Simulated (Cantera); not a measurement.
## Reactions in the system B-H-O

Standard-state values (1 bar) from the NASA 1993 polynomials, evaluated with Cantera. Values are per mole of reaction as written; species without (g) are pure solids or liquids, kept so even where they would boil at 1 bar.

H2O2(g) + 2 B ⇌ 2 H(g) + B2O2(g)

```json
[
 {"T (K)": "300", "ΔH° (kJ)": "116.3", "ΔS° (J/K)": "226.1", "ΔG° (kJ)": "48.5", "log10 K": "-8.45", "condensed phases": "B(s)"},
 {"T (K)": "2448", "ΔH° (kJ)": "22.9", "ΔS° (J/K)": "205.0", "ΔG° (kJ)": "-478.9", "log10 K": "10.22", "condensed phases": "B(l)"},
 {"T (K)": "2523", "ΔH° (kJ)": "21.9", "ΔS° (J/K)": "204.6", "ΔG° (kJ)": "-494.3", "log10 K": "10.23", "condensed phases": "B(l)"},
 {"T (K)": "2598", "ΔH° (kJ)": "20.8", "ΔS° (J/K)": "204.2", "ΔG° (kJ)": "-509.6", "log10 K": "10.25", "condensed phases": "B(l)"},
 {"T (K)": "2673", "ΔH° (kJ)": "19.8", "ΔS° (J/K)": "203.8", "ΔG° (kJ)": "-524.9", "log10 K": "10.26", "condensed phases": "B(l)"},
 {"T (K)": "2748", "ΔH° (kJ)": "18.8", "ΔS° (J/K)": "203.4", "ΔG° (kJ)": "-540.2", "log10 K": "10.27", "condensed phases": "B(l)"},
 {"T (K)": "2823", "ΔH° (kJ)": "17.7", "ΔS° (J/K)": "203.0", "ΔG° (kJ)": "-555.4", "log10 K": "10.28", "condensed phases": "B(l)"},
 {"T (K)": "2898", "ΔH° (kJ)": "16.6", "ΔS° (J/K)": "202.6", "ΔG° (kJ)": "-570.6", "log10 K": "10.29", "condensed phases": "B(l)"}
]
```

2 O(g) + 2 B ⇌ B2O2(g)

| T (K) | ΔH° (kJ) | ΔS° (J/K) | ΔG° (kJ) | log10 K | condensed phases |
|---|---|---|---|---|---|
| 300 | -954.4 | -91.2 | -927.0 | 161.41 | B(s) |
| 2448 | -1086.7 | -163.0 | -687.7 | 14.67 | B(l) |
| 2523 | -1088.2 | -163.6 | -675.4 | 13.98 | B(l) |
| 2598 | -1089.6 | -164.2 | -663.1 | 13.33 | B(l) |
| 2673 | -1091.1 | -164.7 | -650.8 | 12.72 | B(l) |
| 2748 | -1092.6 | -165.3 | -638.4 | 12.13 | B(l) |
| 2823 | -1094.0 | -165.8 | -626.0 | 11.58 | B(l) |
| 2898 | -1095.5 | -166.3 | -613.5 | 11.06 | B(l) |

H2(g) + 2 HBO2(g) ⇌ 2 H2O(g) + B2O2(g)

```csv
T (K),ΔH° (kJ),ΔS° (J/K),ΔG° (kJ),log10 K
300,181.6,10.2,178.6,-31.09
2448,181.3,12.6,150.4,-3.21
2523,181.5,12.7,149.5,-3.09
2598,181.6,12.7,148.5,-2.99
2673,181.7,12.8,147.6,-2.88
2748,181.8,12.8,146.6,-2.79
2823,182.0,12.9,145.6,-2.69
2898,182.2,12.9,144.7,-2.61
```
